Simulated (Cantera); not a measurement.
A closed system holds: 1 mol TiN, 3.6 mol H₂O, 1.7 mol H₂, equilibrated at 2098 K and 1.33 mbar.

Cantera equilibrium calculation (NASA polynomials, part measured and part estimated; ideal gas, pure solids and liquids). Candidate condensed phases: H₂O, Ti, TiN, TiO, TiO₂, Ti₂O₃, Ti₃O₅, Ti₄O₇; 27 gas species. Condensed phases not in the tables: Magnéli phases beyond Ti₄O₇. Rates play no part.

Task: What is the equilibrium state?

Result: 
| Quantity | Value |
|---|---|
| x(H₂) | 0.546 |
| x(H₂O) | 0.303 |
| x(N₂) | 0.0832 |
| x(H) | 0.0623 |
| x(OH) | 0.00410 |
| x(TiO₂) | 0.000748 |
| x(O) | 0.000334 |
| x(O₂) | 7.90e-5 |
| x(NO) | 6.24e-5 |
| n(Ti₄O₇(l)) | 0.249 mol |
| gas amount | 6.007 mol |
| log10 activity of Ti₃O₅(l) (absent) | -0.32 |
| log10 activity of Ti₂O₃(s) (absent) | -0.97 |
| log10 activity of Ti(l) (absent) | -7.23 |
